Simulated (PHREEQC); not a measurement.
Part of a PHREEQC output (ion-association model, wateq4f.dat) (species under 1e-09 mol/kgw left out):

```
Initial solution 1.

-----------------------------Solution composition------------------------------

	Elements           Molality       Moles

	C(4)              1.900e-01   1.900e-01
	Cl                5.100e-05   5.100e-05
	K                 1.900e-01   1.900e-01
	Li                5.100e-05   5.100e-05
	Na                5.600e-02   5.600e-02

----------------------------Description of solution----------------------------

                                       pH  =   9.449      Charge balance
                                       pe  =   4.000
                        Activity of water  =   0.993
                 Ionic strength (mol/kgw)  =   2.797e-01
                       Mass of water (kg)  =   1.000e+00
                 Total alkalinity (eq/kg)  =   2.460e-01
                       Total CO2 (mol/kg)  =   1.900e-01
                       Temperature (°C)  =  25.00
                  Electrical balance (eq)  =  -1.093e-13
 Percent error, 100*(Cat-|An|)/(Cat+|An|)  =  -0.00
                               Iterations  =   7
                                  Total H  = 1.111464e+02
                                  Total O  = 5.607619e+01

----------------------------Distribution of species----------------------------

                                               Log       Log       Log    mole V
   Species          Molality    Activity  Molality  Activity     Gamma  cm³/mol

   OH-             4.114e-05   2.796e-05    -4.386    -4.554    -0.168     (0)
   H2O             5.551e+01   9.928e-01     1.744    -0.003     0.000     18.07
C(4)          1.900e-01
   HCO3-           1.323e-01   9.601e-02    -0.879    -1.018    -0.139     (0)
   CO3-2           4.563e-02   1.267e-02    -1.341    -1.897    -0.557     (0)
   NaCO3-          1.040e-02   7.546e-03    -1.983    -2.122    -0.139     (0)
   NaHCO3          1.620e-03   1.728e-03    -2.791    -2.763     0.028     (0)
   CO2             7.248e-05   7.730e-05    -4.140    -4.112     0.028     (0)
Cl            5.100e-05
   Cl-             5.100e-05   3.500e-05    -4.292    -4.456    -0.164     (0)
K             1.900e-01
   K+              1.900e-01   1.304e-01    -0.721    -0.885    -0.164     (0)
Li            5.100e-05
   Li+             5.100e-05   3.763e-05    -4.292    -4.424    -0.132     (0)
Na            5.600e-02
   Na+             4.398e-02   3.200e-02    -1.357    -1.495    -0.138     (0)
   NaCO3-          1.040e-02   7.546e-03    -1.983    -2.122    -0.139     (0)
   NaHCO3          1.620e-03   1.728e-03    -2.791    -2.763     0.028     (0)

------------------------------Saturation indices-------------------------------

  Phase               SI** log IAP   log K(298 K,   1 atm)

  CO2(g)           -2.64     -4.11   -1.47  CO2
  H2(g)           -26.90    -30.05   -3.15  H2
  H2O(g)           -1.51     -0.00    1.51  H2O
  Halite           -7.53     -5.95    1.58  NaCl
  Nahcolite        -1.96     -2.51   -0.55  NaHCO3
  Natron           -3.61     -4.92   -1.31  Na2CO3:10H2O
  O2(g)           -29.40    -32.29   -2.89  O2
  Thermonatrite    -5.02     -4.89    0.12  Na2CO3:H2O
  Trona            -6.61     -7.41   -0.80  NaHCO3:Na2CO3:2H2O

**For a gas, SI = log10(fugacity). Fugacity = pressure * phi / 1 atm.
  For ideal gases, phi = 1.
```

What share of the Na does its main species hold, and what mean charge does dissolved Na carry?

Na+ holds 79 % of the Na; over all its species the charge per Na is 0.60.

Precipitation was switched off in this run. Complexes and solids missing from the database can't appear. Rows of some solids may be left out of the saturation table. The pe isn't typed and stays at its default of 4, so the indices of metals, sulfur and redox gases mean little.
